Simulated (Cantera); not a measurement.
Standard-state values (1 bar) from the NASA 1993 polynomials, evaluated with Cantera. Values are per mole of reaction as written; species without (g) are pure solids or liquids, kept so even where they would boil at 1 bar.

### Question
Between 523 and 1023 K, where is each reaction favourable under standard conditions?
- 4 CsOH ⇌ O₂(g) + 2 H₂O(g) + 4 Cs

### Answer
- 4 CsOH ⇌ O₂(g) + 2 H₂O(g) + 4 Cs: ΔG° is 908 kJ at 523 K and 714 kJ at 1023 K; it stays positive (K < 1). ΔH° is 1077 kJ and ΔS° 355 J/K at 1023 K.
